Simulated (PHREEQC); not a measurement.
Part of a PHREEQC output (ion-association model, phreeqc.dat) (species under 1e-09 mol/kgw left out):

```
Initial solution 1.

-----------------------------Solution composition------------------------------

	Elements           Molality       Moles

	K                 3.300e-02   3.300e-02
	N(5)              9.000e-03   9.000e-03
	P                 3.300e-02   3.300e-02
	Si                8.200e-07   8.200e-07

----------------------------Description of solution----------------------------

                                       pH  =   2.690      Charge balance
                                       pe  =   4.000
    Specific Conductance (µS/cm,  25°C)  = 4192
                        Density (g/cm³)  =   1.00033
                               Volume (L)  =   1.00473
                        Activity of water  =   0.999
                 Ionic strength (mol/kgw)  =   3.535e-02
                       Mass of water (kg)  =   1.000e+00
                 Total alkalinity (eq/kg)  =  -9.000e-03
                       Temperature (°C)  =  25.00
                  Electrical balance (eq)  =   1.732e-15
 Percent error, 100*(Cat-|An|)/(Cat+|An|)  =   0.00
                               Iterations  =  10
                                  Total H  = 1.110874e+02
                                  Total O  = 5.566522e+01

----------------------------Distribution of species----------------------------

                                               Log       Log       Log    mole V
   Species          Molality    Activity  Molality  Activity     Gamma  cm³/mol

   H+              2.351e-03   2.040e-03    -2.629    -2.690    -0.062      0.00
   H2O             5.551e+01   9.987e-01     1.744    -0.001     0.000     18.07
K             3.300e-02
   K+              3.300e-02   2.755e-02    -1.481    -1.560    -0.078      9.14
   KHPO4-          4.309e-08   3.651e-08    -7.366    -7.438    -0.072     38.30
N(5)          9.000e-03
   NO3-            9.000e-03   7.470e-03    -2.046    -2.127    -0.081     29.64
P             3.300e-02
   H2PO4-          2.635e-02   2.233e-02    -1.579    -1.651    -0.072     33.39
   H3PO4           6.651e-03   6.705e-03    -2.177    -2.174     0.004     47.41
   HPO4-2          1.335e-06   6.796e-07    -5.875    -6.168    -0.293      7.30
   KHPO4-          4.309e-08   3.651e-08    -7.366    -7.438    -0.072     38.30
Si            8.200e-07
   H4SiO4          8.200e-07   8.267e-07    -6.086    -6.083     0.004     52.08

------------------------------Saturation indices-------------------------------

  Phase               SI** log IAP   log K(298 K,   1 atm)

  Chalcedony       -2.53     -6.08   -3.55  SiO2
  H2(g)           -13.43    -16.53   -3.10  H2
  H2O(g)           -1.50     -0.00    1.50  H2O
  O2(g)           -56.43    -59.32   -2.89  O2
  Quartz           -2.10     -6.08   -3.98  SiO2
  SiO2(a)          -3.37     -6.08   -2.71  SiO2

**For a gas, SI = log10(fugacity). Fugacity = pressure * phi / 1 atm.
  For ideal gases, phi = 1.
```

What share of the P does its main species hold, and what mean charge does dissolved P carry?

H2PO4- holds 80 % of the P; over all its species the charge per P is -0.80.

This is a speciation only: nothing precipitates in the calculation. Rows of some solids may be left out of the saturation table. The pe isn't typed and stays at its default of 4, so the indices of metals, sulfur and redox gases mean little.
